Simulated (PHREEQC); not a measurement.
Part of a PHREEQC output (ion-association model, phreeqc.dat) (species under 1e-09 mol/kgw left out):

```
Initial solution 1.

-----------------------------Solution composition------------------------------

	Elements           Molality       Moles

	N(-3)             5.700e-03   5.700e-03
	Na                8.400e-05   8.400e-05
	S(-2)             5.700e-03   5.700e-03

----------------------------Description of solution----------------------------

                                       pH  =   7.648      Charge balance
                                       pe  =   4.000
    Specific Conductance (µS/cm,  50°C)  = 1109
                        Density (g/cm³)  =   0.98809
                               Volume (L)  =   1.01235
                        Activity of water  =   1.000
                 Ionic strength (mol/kgw)  =   5.182e-03
                       Mass of water (kg)  =   1.000e+00
                 Total alkalinity (eq/kg)  =   5.784e-03
                       Temperature (°C)  =  50.00
                  Electrical balance (eq)  =  -6.153e-18
 Percent error, 100*(Cat-|An|)/(Cat+|An|)  =  -0.00
                               Iterations  =   5
                                  Total H  = 1.110409e+02
                                  Total O  = 5.550622e+01

----------------------------Distribution of species----------------------------

                                               Log       Log       Log    mole V
   Species          Molality    Activity  Molality  Activity     Gamma  cm³/mol

   OH-             2.643e-06   2.436e-06    -5.578    -5.613    -0.036     -3.74
   H+              2.417e-08   2.247e-08    -7.617    -7.648    -0.032      0.00
   H2O             5.551e+01   9.998e-01     1.744    -0.000     0.000     18.23
N(-3)         5.700e-03
   NH4+            5.097e-03   4.689e-03    -2.293    -2.329    -0.036     18.33
   NH3             6.025e-04   6.032e-04    -3.220    -3.220     0.001     24.87
Na            8.400e-05
   Na+             8.400e-05   7.756e-05    -4.076    -4.110    -0.035     -0.47
S(-2)         5.700e-03
   HS-             5.179e-03   4.772e-03    -2.286    -2.321    -0.036     21.18
   H2S             5.213e-04   5.219e-04    -3.283    -3.282     0.001     37.24
   S-2             1.709e-07   1.245e-07    -6.767    -6.905    -0.137     (0)

------------------------------Saturation indices-------------------------------

  Phase               SI** log IAP   log K(323 K,   1 atm)

  H2(g)           -23.41    -26.55   -3.14  H2
  H2O(g)           -0.92     -0.00    0.92  H2O
  H2S(g)           -2.02     -9.97   -7.95  H2S
  NH3(g)           -4.54     -3.22    1.32  NH3
  O2(g)           -28.81    -31.84   -3.03  O2
  Sulfur           15.67     20.01    4.34  S

**For a gas, SI = log10(fugacity). Fugacity = pressure * phi / 1 atm.
  For ideal gases, phi = 1.
```

Problem. What share of the S does its main species hold, and what mean charge does dissolved S carry?

Solution. HS- holds 91 % of the S; over all its species the charge per S is -0.91.

Precipitation was switched off in this run. Complexes and solids missing from the database can't appear. At this temperature some constants are extrapolated from 25 °C, and those without enthalpy data are left unchanged. Rows of some solids may be left out of the saturation table. The pe isn't typed and stays at its default of 4, so the indices of metals, sulfur and redox gases mean little. Solids whose constants lack an enthalpy keep their 25 °C log K in the table.
